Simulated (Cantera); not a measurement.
Mixture: 4.00 % C2H4, 20.0 % O2, 76.0 % N2, equivalence ratio 0.60, at 500000 Pa, adiabatic and at constant volume. Ignition delay is the time to a rise of 400 K.

Detailed kinetics in Cantera: GRI-Mech 3.0 (53 species, 325 reactions). GRI-Mech 3.0 was tuned for natural gas; its chemistry of ethylene as a main component is partial and can be far from experiment.

Problem. Predict: delay at 1100 K; delay at 1175 K; delay at 1250 K; delay at 1325 K; delay at 1400 K.

Solution. 
```json
{
 "delay at 1100 K": "10.7 ms",
 "delay at 1175 K": "1.31 ms",
 "delay at 1250 K": "0.208 ms",
 "delay at 1325 K": "45.4 µs",
 "delay at 1400 K": "19.0 µs"
}
```
